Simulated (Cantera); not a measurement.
## Silicon oxide and oxynitride deposition: HMDSO + O₂ + N₂

A closed system holds: 1 mol HMDSO, a varied amount of O₂, 11 mol N₂, at 18000 Pa.

Equilibrium computed with Cantera from the NASA thermochemical tables; the gas is ideal and each condensed phase is pure. Candidate condensed phases: C, C₆H₆, C₇H₈, C₈H₁₈, H₂O, Si, SiC, SiO₂, Si₂N₂O, Si₃N₄; 151 gas species. The feed counts by its element totals alone. N₂ is the only nitrogen source here; it is nearly inert below about 1500 K, so the nitride shown seldom forms there in practice. Mutual solubility and eutectic melting of coexisting phases are not modelled. The tables hold silica as quartz up to 1696 K and as liquid above; real silica turns to tridymite and cristobalite and melts near 1996 K. The numbers say what is thermodynamically allowed, not how fast it happens.

Stable condensed phases:

```
T in K \ n(O₂) in mol
         0.22  0.4 0.72  1.3  2.4  4.4    8   15   27
   1998     A    A    A    A    B    C    C    C    C
   1948     A    A    A    A    B    C    C    C    C
   1898     A    A    A    A    D    C    C    C    C
   1848     A    A    A    A    D    C    C    C    C
   1798     A    A    A    A    D    C    C    C    C
   1748     A    A    A    A    D    C    C    C    C
   1698     A    A    E    F    F    G    C    C    C
   1648     F    F    F    F    F    G    C    C    C
   1598     F    F    F    F    F    G    C    C    C
   1548     F    F    F    F    F    G    C    C    C
   1498     F    F    F    F    F    G    C    C    C
   1448     F    F    F    F    F    G    C    C    C
   1398     F    F    F    F    F    G    C    C    C
   1348     F    F    F    F    F    H    C    C    C
```

A: C + SiC; B: SiC; C: SiO₂; D: SiC + Si₂N₂O; E: C + SiC + Si₂N₂O; F: C + Si₂N₂O; G: SiO₂ + Si₂N₂O; H: C + SiO₂.
